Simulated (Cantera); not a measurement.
Charge: 1 mol CHF3, 0.52 mol HCl, equilibrated at 2002 °C and 0.120 bar.

These are equilibrium values from Cantera (NASA tables, ideal gas, pure condensed phases), not measurements of a reactor. Candidate condensed phases: C, C6H6, C7H8, C8H18; 118 gas species. Gases not in the tables: C2F6 and larger saturated fluorocarbons. Kinetics and transport are ignored.

Base state: HF 0.590, Cl 0.195, CF4 0.0978, CF2 0.0739, F 0.0311, HCl 0.00562, CF3 0.00440, Cl2 0.00131 (mole fractions); condensed: C(graphite).

What changes in the equilibrium state with this change: CHF3 replaced by CH3F?


```json
[
 {"species": "HF", "before": "0.590", "after": "0.393"},
 {"species": "H2", "before": "2.61e-7", "after": "0.386"},
 {"species": "HCl", "before": "0.00562", "after": "0.199"},
 {"species": "CF4", "before": "0.0978", "after": "<1e-9"},
 {"species": "CF2", "before": "0.0739", "after": "2.21e-8"},
 {"species": "F", "before": "0.0311", "after": "1.70e-5"},
 {"species": "H", "before": "1.25e-5", "after": "0.0152"},
 {"species": "Cl", "before": "0.195", "after": "0.00565"},
 {"species": "CF3", "before": "0.00440", "after": "<1e-9"},
 {"species": "C2H2 (acetylene)", "before": "<1e-9", "after": "0.00147"},
 {"species": "CClF3", "before": "0.000463", "after": "<1e-9"},
 {"species": "ClF", "before": "0.000361", "after": "5.73e-9"},
 {"species": "CF", "before": "0.000472", "after": "2.58e-7"},
 {"species": "C(graphite), mol", "before": "0.548", "after": "0.992"}
]
```
